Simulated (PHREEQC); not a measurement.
A solution holds 86 mmol/kgw H2SiF6, at 3.2 °C. Closed to the air; pH follows from the charge balance.

Computed with PHREEQC (ion-association model, wateq4f.dat).

Task: Give the saturation index SI = log(IAP/K) of Chalcedony (SiO2), Quartz (SiO2), before anything precipitates. Which could form?

Result: Chalcedony +0.85; Quartz +1.35. Supersaturated: Chalcedony, Quartz. (pH 0.87.)

Constants without temperature data keep their 25 °C values here. SiF6-2 is the database's only silicon fluoride.
